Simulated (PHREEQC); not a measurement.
## Copper plating or etch bath (model solution)

Dissolve 0.0043 mol/kgw Cu(NO3)2, 0.0049 mol/kgw HNO3 and 0.00022 mol/kgw FeCl3 at 20 °C. Closed to the air; pH follows from the charge balance.

Equilibrium calculation in PHREEQC: ion-association model, wateq4f.dat.

**Question.** Give the saturation index SI = log(IAP/K) of Tenorite (CuO), Fe(OH)3(a) (Fe(OH)3), Hematite (Fe2O3), Goethite (FeOOH), before anything precipitates. Which could form?

**Answer.** Tenorite -5.69; Fe(OH)3(a) -2.17; Hematite +9.06; Goethite +3.54. Supersaturated: Hematite, Goethite. (pH 2.35.)
